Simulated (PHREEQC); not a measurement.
Part of a PHREEQC output (ion-association model, wateq4f.dat) (species under 1e-09 mol/kgw left out):

```
Initial solution 1.

-----------------------------Solution composition------------------------------

	Elements           Molality       Moles

	Cl                1.200e-04   1.200e-04
	Cs                1.200e-04   1.200e-04
	Cu(2)             1.200e-02   1.200e-02
	N(5)              6.200e-02   6.200e-02
	Na                6.200e-02   6.200e-02
	S(6)              1.200e-02   1.200e-02

----------------------------Description of solution----------------------------

                                       pH  =   4.859      Charge balance
                                       pe  =   4.000
                        Activity of water  =   0.998
                 Ionic strength (mol/kgw)  =   9.832e-02
                       Mass of water (kg)  =   1.000e+00
                 Total alkalinity (eq/kg)  =   1.380e-11
                       Temperature (°C)  =  25.00
                  Electrical balance (eq)  =   2.121e-11
 Percent error, 100*(Cat-|An|)/(Cat+|An|)  =   0.00
                               Iterations  =   8
                                  Total H  = 1.110125e+02
                                  Total O  = 5.574024e+01

----------------------------Distribution of species----------------------------

                                               Log       Log       Log    mole V
   Species          Molality    Activity  Molality  Activity     Gamma  cm³/mol

   H+              1.673e-05   1.382e-05    -4.776    -4.859    -0.083      0.00
   H2O             5.551e+01   9.975e-01     1.744    -0.001     0.000     18.07
Cl            1.200e-04
   Cl-             1.188e-04   9.092e-05    -3.925    -4.041    -0.116     (0)
   CuCl+           1.217e-06   9.376e-07    -5.915    -6.028    -0.113     (0)
Cs            1.200e-04
   Cs+             1.200e-04   9.386e-05    -3.921    -4.028    -0.107     (0)
Cu(2)         1.200e-02
   Cu+2            9.522e-03   3.831e-03    -2.021    -2.417    -0.395     (0)
   CuSO4           2.455e-03   2.511e-03    -2.610    -2.600     0.010     (0)
   Cu2(OH)2+2      8.939e-06   3.345e-06    -5.049    -5.476    -0.427     (0)
   CuOH+           3.589e-06   2.765e-06    -5.445    -5.558    -0.113     (0)
   CuCl+           1.217e-06   9.376e-07    -5.915    -6.028    -0.113     (0)
   Cu(OH)2         4.076e-07   4.169e-07    -6.390    -6.380     0.010     (0)
N(5)          6.200e-02
   NO3-            6.200e-02   4.680e-02    -1.208    -1.330    -0.122     (0)
Na            6.200e-02
   Na+             6.103e-02   4.782e-02    -1.214    -1.320    -0.106     (0)
   NaSO4-          9.748e-04   7.694e-04    -3.011    -3.114    -0.103     (0)
S(6)          1.200e-02
   SO4-2           8.565e-03   3.210e-03    -2.067    -2.493    -0.426     (0)
   CuSO4           2.455e-03   2.511e-03    -2.610    -2.600     0.010     (0)
   NaSO4-          9.748e-04   7.694e-04    -3.011    -3.114    -0.103     (0)
   HSO4-           5.549e-06   4.314e-06    -5.256    -5.365    -0.109     (0)

------------------------------Saturation indices-------------------------------

  Phase               SI** log IAP   log K(298 K,   1 atm)

  Antlerite         1.40      9.69    8.29  Cu3(OH)4SO4
  Atacamite        -1.64      5.70    7.34  Cu2(OH)3Cl
  Brochantite       1.65     16.99   15.34  Cu4(OH)6SO4
  Chalcanthite     -2.28     -4.92   -2.64  CuSO4:5H2O
  Cu(OH)2          -1.34      7.30    8.64  Cu(OH)2
  Cu2(OH)3NO3      -0.83      8.41    9.24  Cu2(OH)3NO3
  CuOCuSO4         -9.14      2.39   11.53  CuO:CuSO4
  CuSO4            -7.92     -4.91    3.01  CuSO4
  H2(g)           -17.72    -20.87   -3.15  H2
  H2O(g)           -1.51     -0.00    1.51  H2O
  Halite           -6.94     -5.36    1.58  NaCl
  Langite           0.20     16.99   16.79  Cu4(OH)6SO4:H2O
  Melanothallite  -14.23    -10.50    3.73  CuCl2
  Mirabilite       -4.03     -5.14   -1.11  Na2SO4:10H2O
  O2(g)           -47.75    -50.64   -2.89  O2
  Tenorite         -0.32      7.30    7.62  CuO
  Thenardite       -4.96     -5.13   -0.18  Na2SO4

**For a gas, SI = log10(fugacity). Fugacity = pressure * phi / 1 atm.
  For ideal gases, phi = 1.
```

Q: What share of the Na does its main species hold, and what mean charge does dissolved Na carry?

A: Na+ holds 98 % of the Na; over all its species the charge per Na is 0.97.

No solid was allowed to form. Saturation is exceeded, for instance for Antlerite, Brochantite; the values hold only as long as no solid forms. Rows of some solids may be left out of the saturation table. The pe isn't typed and stays at its default of 4, so the indices of metals, sulfur and redox gases mean little.
